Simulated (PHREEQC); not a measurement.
1.1 g of hydrous ferric oxide (600 m²/g; 0.2 weak and 0.005 strong sites per Fe, Dzombak-Morel constants, diffuse double layer) in 1 kg of water with 0.3 mol/kgw of an inert sodium salt and 1.1 mmol/kgw CuCl2 and 0.27 mmol/kgw MnCl2, at 25 °C; the pH is set by adding NaOH or the inert anion's acid. No oxygen is let in. The system is closed to CO2. Nothing may precipitate in this run.

Base run: PHREEQC, ion-association model, wateq4f.dat. Each further column changes one thing. The table gives Cu sorbed (%).

| pH | base | no electrostatic term (-no_edl) | background salt from 0.3 to 0.03 mol/kgw | oxide from 1.1 to 5.5 g/kgw |
|---|---|---|---|---|
| 4 | 4.3 | 4.4 | 5.3 | 19.2 |
| 4.5 | 15.2 | 16.6 | 17.3 | 52.4 |
| 5.5 | 83.5 | 90.5 | 79.3 | 98.1 |
| 6 | 96.4 | 98.8 | 93.7 | 99.7 |
| 6.5 | 99.2 | 99.9 | 98.3 | 100.0 |
| 7.5 | 99.7 | 100.0 | 99.2 | 100.0 |
| 8 | 99.4 | 99.9 | 98.1 | 100.0 |
| 8.5 | 98.0 | 99.8 | 95.0 | 100.0 |
| 9.5 | 88.1 | 94.6 | 85.3 | 100.0 |
| 10 | 80.9 | 71.3 | 82.2 | 99.9 |
| 10.5 | 72.5 | 26.1 | 78.9 | 99.9 |
| 11.5 | 47.3 | 0.4 | 67.1 | 98.5 |
| 12 | 28.3 | 0.0 | 54.3 | 91.0 |

In at least one series the solution becomes supersaturated in solids that the run did not let form, among them Tenorite, Atacamite. The database's constant for dissolved Cu(OH)2 is higher than later reviews accept.
